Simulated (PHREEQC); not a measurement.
PHREEQC input (ion-association model, wateq4f.dat):

```
SOLUTION 1
  temp 25
  units mmol/kgw
  pH 7 charge
  S(6) 0.58
  Ca 0.45
  Na 0.26
  Cl 0.44
  K 0.44
END
```

Output:

```
Initial solution 1.

-----------------------------Solution composition------------------------------

	Elements           Molality       Moles

	Ca                4.500e-04   4.500e-04
	Cl                4.400e-04   4.400e-04
	K                 4.400e-04   4.400e-04
	Na                2.600e-04   2.600e-04
	S(6)              5.800e-04   5.800e-04

----------------------------Description of solution----------------------------

                                       pH  =   7.007      Charge balance
                                       pe  =   4.000
                        Activity of water  =   1.000
                 Ionic strength (mol/kgw)  =   2.507e-03
                       Mass of water (kg)  =   1.000e+00
                 Total alkalinity (eq/kg)  =   5.875e-19
                       Temperature (°C)  =  25.00
                  Electrical balance (eq)  =  -1.546e-15
 Percent error, 100*(Cat-|An|)/(Cat+|An|)  =  -0.00
                               Iterations  =   4
                                  Total H  = 1.110124e+02
                                  Total O  = 5.550854e+01

----------------------------Distribution of species----------------------------

                                               Log       Log       Log    mole V
   Species          Molality    Activity  Molality  Activity     Gamma  cm³/mol

   OH-             1.075e-07   1.017e-07    -6.969    -6.993    -0.024     (0)
   H+              1.036e-07   9.845e-08    -6.985    -7.007    -0.022      0.00
   H2O             5.551e+01   1.000e+00     1.744    -0.000     0.000     18.07
Ca            4.500e-04
   Ca+2            4.202e-04   3.385e-04    -3.377    -3.470    -0.094     (0)
   CaSO4           2.977e-05   2.979e-05    -4.526    -4.526     0.000     (0)
   CaOH+           6.019e-10   5.705e-10    -9.220    -9.244    -0.023     (0)
   CaHSO4+         1.815e-11   1.718e-11   -10.741   -10.765    -0.024     (0)
Cl            4.400e-04
   Cl-             4.400e-04   4.162e-04    -3.357    -3.381    -0.024     (0)
H(0)          1.371e-25
   H2              6.857e-26   6.861e-26   -25.164   -25.164     0.000     (0)
K             4.400e-04
   K+              4.386e-04   4.150e-04    -3.358    -3.382    -0.024     (0)
   KSO4-           1.357e-06   1.286e-06    -5.867    -5.891    -0.023     (0)
Na            2.600e-04
   Na+             2.594e-04   2.456e-04    -3.586    -3.610    -0.024     (0)
   NaSO4-          5.731e-07   5.430e-07    -6.242    -6.265    -0.023     (0)
O(0)          0.000e+00
   O2              0.000e+00   0.000e+00   -42.053   -42.053     0.000     (0)
S(6)          5.800e-04
   SO4-2           5.483e-04   4.411e-04    -3.261    -3.355    -0.094     (0)
   CaSO4           2.977e-05   2.979e-05    -4.526    -4.526     0.000     (0)
   KSO4-           1.357e-06   1.286e-06    -5.867    -5.891    -0.023     (0)
   NaSO4-          5.731e-07   5.430e-07    -6.242    -6.265    -0.023     (0)
   HSO4-           4.459e-09   4.222e-09    -8.351    -8.374    -0.024     (0)
   CaHSO4+         1.815e-11   1.718e-11   -10.741   -10.765    -0.024     (0)

------------------------------Saturation indices-------------------------------

  Phase               SI** log IAP   log K(298 K,   1 atm)

  Gypsum           -2.25     -6.83   -4.58  CaSO4:2H2O
  H2(g)           -22.01    -25.16   -3.15  H2
  H2O(g)           -1.51     -0.00    1.51  H2O
  Halite           -8.57     -6.99    1.58  NaCl
  Mirabilite       -9.46    -10.58   -1.11  Na2SO4:10H2O
  O2(g)           -39.16    -42.05   -2.89  O2
  Portlandite     -12.26     10.54   22.80  Ca(OH)2
  Thenardite      -10.40    -10.57   -0.18  Na2SO4

**For a gas, SI = log10(fugacity). Fugacity = pressure * phi / 1 atm.
  For ideal gases, phi = 1.
```

Precipitation was switched off in this run. Species that the database lacks are ignored. Rows of some solids may be left out of the saturation table. The pe isn't typed and stays at its default of 4, so the indices of metals, sulfur and redox gases mean little.
